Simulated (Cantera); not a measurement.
A freely propagating, adiabatic, planar premixed flame of 9.15 % C₂H₄, 21.1 % O₂, 69.7 % N₂, equivalence ratio 1.3, unburnt at 623 K and 900 Torr; multicomponent transport, grid criteria slope 0.08 and curve 0.16, no radiation.

Cantera simulation using GRI-Mech 3.0 (53 species, 325 reactions); the numbers are that mechanism's predictions, not measurements. GRI-Mech 3.0 was tuned for natural gas; its chemistry of ethylene as a main component is partial and can be far from experiment. Burning velocities carry a grid error of a few per cent, more on coarse grids.

x: mole fraction of selected species; z is measured from the peak of heat release.

```csv
z (mm),T (K),u (m/s),x C₂H₄,x O₂,x C₂H,x H₂O₂,x CH₂CO,x CH₃
-0.515,623,3.29,0.0915,0.211,<1e-8,<1e-8,<1e-8,<1e-8
-0.343,623,3.29,0.0914,0.211,<1e-8,9.10e-8,2.02e-8,6.38e-8
-0.257,624,3.30,0.0912,0.211,<1e-8,8.49e-7,3.15e-7,4.78e-7
-0.172,634,3.37,0.0906,0.209,<1e-8,7.53e-6,5.37e-6,3.64e-6
-0.0858,?,4.79,0.0792,0.185,<1e-8,0.000102,0.000608,0.000324
-0.0429,?,7.41,0.0513,0.140,3.57e-7,0.000110,0.00358,0.00136
0,?,10.2,0.0177,0.0877,1.27e-5,6.88e-6,0.00463,0.00206
0.0429,2089,12.2,0.00262,0.0494,3.87e-5,1.17e-6,0.00185,0.00128
0.0858,2231,13.1,0.000174,0.0281,1.99e-5,3.16e-7,0.000367,0.000380
0.172,2292,13.4,2.11e-7,0.0135,3.80e-7,1.39e-7,5.14e-6,8.15e-6
0.343,2325,13.5,<1e-8,0.00900,<1e-8,1.18e-7,<1e-8,<1e-8
0.686,2364,13.7,<1e-8,0.00761,<1e-8,1.05e-7,<1e-8,<1e-8
1.37,2416,13.9,<1e-8,0.00639,<1e-8,9.27e-8,<1e-8,<1e-8
```

**Question.** What belongs in the gaps?

**Answer.** 
- -0.0858, T (K): 882
- -0.0429, T (K): 1328
- 0, T (K): 1782
